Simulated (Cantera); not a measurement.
Cantera with NASA thermochemical tables; ideal gases at 1 bar, condensed phases pure. Values are per mole of reaction as written; species without (g) are pure solids or liquids, kept so even where they would boil at 1 bar.

O₃(g) + 3 Mg(g) ⇌ 3 MgO, with ΔH° = -2386.8 kJ and ΔS° = -604.1 J/K at 300 K.

How far is the shortcut ΔG° ≈ ΔH°(300 K) − T·ΔS°(300 K) from the full temperature-dependent value at 425, 500, 575, 650, 725, 800, 875, 950 K?


```csv
T (K),shortcut (kJ),full (kJ),difference (kJ),difference in log10 K
425,-2130.1,-2130.4,0.3,-0.04
500,-2084.8,-2085.7,1.0,-0.10
575,-2039.5,-2041.3,1.9,-0.17
650,-1994.2,-1997.2,3.0,-0.24
725,-1948.9,-1953.4,4.5,-0.32
800,-1903.6,-1909.8,6.2,-0.40
875,-1858.3,-1866.4,8.1,-0.48
950,-1813.0,-1823.2,10.3,-0.56
```
The shortcut ignores the heat-capacity change of the reaction.
